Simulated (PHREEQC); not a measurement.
Dissolve 0.12 mol NaHCO3, 0.012 mol Na2HPO4 and 0.012 mol NaCl per kg of water at 25 °C. Closed to the air; pH follows from the charge balance.

All values are PHREEQC results (ion-association model, phreeqc.dat), not measurements.

No solid was allowed to form.

### Question
What pH does the model give?

### Answer
pH 8.02.

### Question
In which forms is Na present?

### Answer
Na+ 95 %, NaHCO3 3.3 %, NaCO3- 0.7 %, NaHPO4- 0.6 % of the Na.
